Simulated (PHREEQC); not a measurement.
PHREEQC input (ion-association model, phreeqc.dat):

```
SOLUTION 1
  temp 30
  units mol/kgw
  pH 7 charge
  S(6) 0.0086
  Ca 0.0068
  Na 0.0036
  Si 0.0011
END
```

Output:

```
Initial solution 1.

-----------------------------Solution composition------------------------------

	Elements           Molality       Moles

	Ca                6.800e-03   6.800e-03
	Na                3.600e-03   3.600e-03
	S(6)              8.600e-03   8.600e-03
	Si                1.100e-03   1.100e-03

----------------------------Description of solution----------------------------

                                       pH  =   6.411      Charge balance
                                       pe  =   4.000
    Specific Conductance (µS/cm,  30°C)  = 1681
                        Density (g/cm³)  =   0.99684
                               Volume (L)  =   1.00446
                        Activity of water  =   1.000
                 Ionic strength (mol/kgw)  =   2.504e-02
                       Mass of water (kg)  =   1.000e+00
                 Total alkalinity (eq/kg)  =   3.481e-15
                       Temperature (°C)  =  30.00
                  Electrical balance (eq)  =  -6.591e-13
 Percent error, 100*(Cat-|An|)/(Cat+|An|)  =  -0.00
                               Iterations  =   4
                                  Total H  = 1.110168e+02
                                  Total O  = 5.554502e+01

----------------------------Distribution of species----------------------------

                                               Log       Log       Log    mole V
   Species          Molality    Activity  Molality  Activity     Gamma  cm³/mol

   H+              4.405e-07   3.877e-07    -6.356    -6.411    -0.055      0.00
   OH-             4.436e-08   3.785e-08    -7.353    -7.422    -0.069     -3.80
   H2O             5.551e+01   9.997e-01     1.744    -0.000     0.000     18.09
Ca            6.800e-03
   Ca+2            4.944e-03   2.753e-03    -2.306    -2.560    -0.254    -17.72
   CaSO4           1.856e-03   1.867e-03    -2.731    -2.729     0.003      7.68
   CaHSO4+         5.972e-09   5.125e-09    -8.224    -8.290    -0.066     (0)
   CaOH+           1.373e-09   1.178e-09    -8.862    -8.929    -0.066     (0)
H(0)          2.015e-24
   H2              1.008e-24   1.013e-24   -23.997   -23.994     0.003     28.60
Na            3.600e-03
   Na+             3.533e-03   3.041e-03    -2.452    -2.517    -0.065     -1.06
   NaSO4-          6.689e-05   5.779e-05    -4.175    -4.238    -0.064     14.68
   NaOH            1.145e-20   1.151e-20   -19.941   -19.939     0.003     (0)
O(0)          0.000e+00
   O2              0.000e+00   0.000e+00   -42.807   -42.805     0.003     30.77
S(6)          8.600e-03
   SO4-2           6.677e-03   3.675e-03    -2.175    -2.435    -0.259     15.57
   CaSO4           1.856e-03   1.867e-03    -2.731    -2.729     0.003      7.68
   NaSO4-          6.689e-05   5.779e-05    -4.175    -4.238    -0.064     14.68
   HSO4-           1.804e-07   1.548e-07    -6.744    -6.810    -0.066     40.70
   CaHSO4+         5.972e-09   5.125e-09    -8.224    -8.290    -0.066     (0)
Si            1.100e-03
   H4SiO4          1.099e-03   1.106e-03    -2.959    -2.956     0.003     51.69
   H3SiO4-         5.812e-07   4.976e-07    -6.236    -6.303    -0.067     28.19
   H2SiO4-2        2.150e-13   1.198e-13   -12.668   -12.922    -0.254     (0)

------------------------------Saturation indices-------------------------------

  Phase               SI** log IAP   log K(303 K,   1 atm)

  Chalcedony        0.54     -2.96   -3.49  SiO2
  Gypsum           -0.41     -5.00   -4.58  CaSO4:2H2O
  H2(g)           -20.88    -23.99   -3.11  H2
  H2O(g)           -1.38     -0.00    1.38  H2O
  O2(g)           -39.88    -42.80   -2.93  O2
  Quartz            0.95     -2.96   -3.91  SiO2
  SiO2(a)          -0.28     -2.96   -2.67  SiO2

**For a gas, SI = log10(fugacity). Fugacity = pressure * phi / 1 atm.
  For ideal gases, phi = 1.
```

No solid was allowed to form. The solution is supersaturated, for example in Quartz (slow to form), Chalcedony (slow to form), so a real one may precipitate; this is no full list. Rows of some solids may be left out of the saturation table. The pe isn't typed and stays at its default of 4, so the indices of metals, sulfur and redox gases mean little.
